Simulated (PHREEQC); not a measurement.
Model water analysis in mg/kgw, 20 °C, pH 6.87, pe 11.8: Na 175; K 10.5; Ca 32.6; Mg 8.46; Cl 118; S(6) as SO4 38.8; Alkalinity as HCO3 358; Ba 0.157; Si as SiO2 0.886; Pb 16.8; N(5) as NO3 0.456; Li 0.0762.

Valence states are taken as typed.

The numbers come from PHREEQC with the ion-association model, phreeqc.dat.

```csv
quantity,before,after
HCO3- (mol/kgw),0.00565,0.00562
CO2 (mol/kgw),0.00165,0.000519
Ca+2 (mol/kgw),0.000759,0.000757
SO4-2 (mol/kgw),0.000364,0.000364
Mg+2 (mol/kgw),0.000323,0.000323
PbCO3 (mol/kgw),6.54e-5,7.39e-5
SI of Barite (BaSO4),+0.10,+0.10
SI of Pb(OH)2 (Pb(OH)2),-0.21,+0.35
```

**Question.** What was changed between the two runs?
A. pH from 6.87 to 6.57 at the same alkalinity
B. temperature from 20 to 45 °C at the same typed pH
C. Si from 0.886 to 1.77 mg/kgw
D. all concentrations times 2 at the same typed pH
E. pH from 6.87 to 7.37 at the same alkalinity

**Answer.** E, pH from 6.87 to 7.37 at the same alkalinity

Precipitation was switched off in this run. Some of these states are supersaturated (in Cerussite, Barite, Pb(OH)2, for instance).
